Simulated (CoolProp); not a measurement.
The fluid at 178.61 K and 0.0349 MPa expands adiabatically to 0.0142 MPa with isentropic efficiency 1. The same conditions are run with several fluids, on thermodynamics alone (safety and materials aside).

Model: reference Helmholtz-energy equation of state of each fluid (CHF3 (R23): Penoncello 2003; fluorine: de Reuck 1990; dry air: Lemmon 2000; nitrogen: Span 2000; ethylene: Smukala 2000), in CoolProp. Blends and air are pseudo-pure fits.

Problem. Rank CHF3 (R23), fluorine, dry air, nitrogen, ethylene by work (kJ/kg), highest first.

Solution. ethylene (42.4), nitrogen (42.0), dry air (40.6), fluorine (31.0), CHF3 (R23) (17.5)

```
fluid       final temperature (K)                       final phase  final density (kg/m³)
----------  ---------------------  --------------------------------  ---------------------
CHF3 (R23)                  162.9  two-phase, vapour fraction 0.964                  0.771
fluorine                    138.4                               gas                  0.470
dry air                     138.0                               gas                  0.359
nitrogen                    138.1                               gas                  0.347
ethylene                    143.2                               gas                  0.337
```
